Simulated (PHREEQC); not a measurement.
Make-up at 25 °C: 3.3 mmol/kgw H2SO4, 0.32 mmol/kgw LiCl and 0.047 mmol/kgw Fe2(SO4)3. Closed to the air; pH follows from the charge balance.

Computed with PHREEQC (ion-association model, wateq4f.dat).

Task: Give the saturation index SI = log(IAP/K) of Fe(OH)3(a) (Fe(OH)3), Hematite (Fe2O3), Goethite (FeOOH), before anything precipitates. Which could form?

Result: Fe(OH)3(a) -3.47; Hematite +6.85; Goethite +2.42. Supersaturated: Hematite, Goethite. (pH 2.28.)

A positive SI says that a solid can form, not how fast.
